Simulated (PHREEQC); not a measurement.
PHREEQC input (ion-association model, wateq4f.dat):

```
SOLUTION_MASTER_SPECIES
  Tma  Tma+  0  Tma  74.145  # tetramethylammonium, taken as a free cation
SOLUTION_SPECIES
  Tma+ = Tma+
    -log_k 0
    -gamma 4.0 0
SOLUTION 1
  temp 20
  units mol/kgw
  pH 7 charge
  Tma 0.0095
  Si 1e-05
  B 0.0013
END
```

Output (species under 1e-08 mol/kgw left out):

```
Initial solution 1.

-----------------------------Solution composition------------------------------

	Elements           Molality       Moles

	B                 1.300e-03   1.300e-03
	Si                1.000e-05   1.000e-05
	Tma               9.500e-03   9.500e-03

----------------------------Description of solution----------------------------

                                       pH  =  12.037      Charge balance
                                       pe  =   4.000
                        Activity of water  =   1.000
                 Ionic strength (mol/kgw)  =   9.501e-03
                       Mass of water (kg)  =   1.000e+00
                 Total alkalinity (eq/kg)  =   9.500e-03
                       Temperature (°C)  =  20.00
                  Electrical balance (eq)  =  -1.505e-14
 Percent error, 100*(Cat-|An|)/(Cat+|An|)  =  -0.00
                               Iterations  =   9
                                  Total H  = 1.110233e+02
                                  Total O  = 5.551835e+01

----------------------------Distribution of species----------------------------

                                               Log       Log       Log    mole V
   Species          Molality    Activity  Molality  Activity     Gamma  cm³/mol

   OH-             8.191e-03   7.396e-03    -2.087    -2.131    -0.044     (0)
   H2O             5.551e+01   9.997e-01     1.744    -0.000     0.000     18.05
B             1.300e-03
   H2BO3-          1.298e-03   1.168e-03    -2.887    -2.932    -0.046     (0)
   H3BO3           2.040e-06   2.044e-06    -5.690    -5.689     0.001     (0)
Si            1.000e-05
   H3SiO4-         9.282e-06   8.394e-06    -5.032    -5.076    -0.044     (0)
   H2SiO4-2        6.553e-07   4.449e-07    -6.184    -6.352    -0.168     (0)
   H4SiO4          6.238e-08   6.252e-08    -7.205    -7.204     0.001     (0)
Tma           9.500e-03
   Tma+            9.500e-03   8.590e-03    -2.022    -2.066    -0.044     (0)

------------------------------Saturation indices-------------------------------

  Phase               SI** log IAP   log K(293 K,   1 atm)

  Chalcedony       -3.59     -7.20   -3.61  SiO2
  Cristobalite     -3.55     -7.20   -3.66  SiO2
  H2(g)           -32.07    -35.20   -3.13  H2
  H2O(g)           -1.64     -0.00    1.64  H2O
  O2(g)           -20.76    -23.62   -2.85  O2
  Quartz           -3.15     -7.20   -4.06  SiO2
  Silicagel        -4.13     -7.20   -3.07  SiO2
  SiO2(a)          -4.45     -7.20   -2.75  SiO2

**For a gas, SI = log10(fugacity). Fugacity = pressure * phi / 1 atm.
  For ideal gases, phi = 1.
```

This is a speciation only: nothing precipitates in the calculation. (CH3)4N+ isn't in the database: it is added as a free cation with an ion size of 4 Å. Rows of some solids may be left out of the saturation table. The pe isn't typed and stays at its default of 4, so the indices of metals, sulfur and redox gases mean little.
